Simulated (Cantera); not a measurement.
A closed system holds: 1 mol Si, a varied amount of HBr, equilibrated at 927 °C and 0.100 bar.

These are equilibrium values from Cantera (NASA tables, ideal gas, pure condensed phases), not measurements of a reactor. Candidate condensed phases: Br2, Si; 19 gas species. Kinetics and transport are ignored.

Question: Which condensed phases are stable at each of these points (n(HBr) (mol)): 1.5, 1.7, 2, 2.4, 2.8, 3.2, 3.8, 4.4, 5.1, 6, 7, 8.2?

Answer: 
```tsv
n(HBr) (mol)	condensed phases	Si condensed (%)
1.5	Si(s)	62.4
1.7	Si(s)	57.4
2	Si(s)	49.9
2.4	Si(s)	39.9
2.8	Si(s)	29.8
3.2	Si(s)	19.8
3.8	Si(s)	4.8
4.4	gas only	0.0
5.1	gas only	0.0
6	gas only	0.0
7	gas only	0.0
8.2	gas only	0.0
```

From 1.5 mol HBr to 3.8 mol HBr the condensed part is Si(s). From 4.4 mol HBr to 8.2 mol HBr nothing is condensed.
